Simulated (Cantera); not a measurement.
# Si + HBr (silicon etching in halogen gases)

Input: 1 mol Si, 1.4 mol HBr, at 0.0158 Torr.

These are equilibrium values from Cantera (NASA tables, ideal gas, pure condensed phases), not measurements of a reactor. Candidate condensed phases: Br2, Si; 19 gas species. The tables' values for SiBr3, SiBr are old estimates; treat these amounts as uncertain. Kinetics and transport are ignored.

```
T (K)  log p H2  log p SiBr2  log p SiBr4  log p HBr  log p Br  log p SiBr3  n Si(s)
-----  --------  -----------  -----------  ---------  --------  -----------  -------
725       -4.86        -8.34        -5.17      -6.40    -12.38        -8.58    0.654
800       -4.88        -7.32        -5.18      -5.97    -10.93        -7.86    0.662
875       -4.91        -6.49        -5.23      -5.64     -9.73        -7.29    0.670
950       -4.97        -5.84        -5.34      -5.39     -8.74        -6.87    0.664
1025      -5.05        -5.39        -5.65      -5.25     -7.95        -6.68    0.609
1100      -5.11        -5.19        -6.29      -5.22     -7.35        -6.78    0.537
1175      -5.12        -5.14        -7.10      -5.23     -6.90        -7.07    0.508
1250      -5.12        -5.13        -7.87      -5.25     -6.51        -7.36    0.501
```
log p: log10 of the partial pressure in bar; n: condensed amount in mol.

From 725 K to 1250 K the condensed part is Si(s). The main Si-bearing gas is SiBr4 at 725 K and SiBr2 at 1250 K. The share of Si in condensed phases is highest at 875 K (67.0 %) and lowest at 1250 K (50.1 %).
